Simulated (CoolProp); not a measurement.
Values from CoolProp's reference Helmholtz-energy equation of state, Akasaka 2012.

Task: For CF3OCH3 (HFE-143m), give the phase and the Z, cv (kJ/(kg K)), speed of sound (m/s), isothermal compressibility (1/MPa) at 279.9 K and 0.9 MPa.

Result: 
- 279.9 K and 0.9 MPa: liquid; Z 0.0336, cv 0.958, speed of sound 585, isothermal compressibility 0.00373
